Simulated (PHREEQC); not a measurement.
Consider water at 25 °C with 0.0024 mol/kgw NaHCO3, 0.22 mol/kgw Na2CO3 and 0.0089 mol/kgw KCl. Closed to the air; pH follows from the charge balance.

Model: ion-association model, wateq4f.dat, run in PHREEQC.

Problem. Give the saturation index SI = log(IAP/K) of Halite (NaCl), Nahcolite (NaHCO3), Natron (Na2CO3:10H2O), before anything precipitates. Which could form?

Solution. Halite -4.47; Nahcolite -2.62; Natron -1.69. All of them are undersaturated. (pH 11.18.)
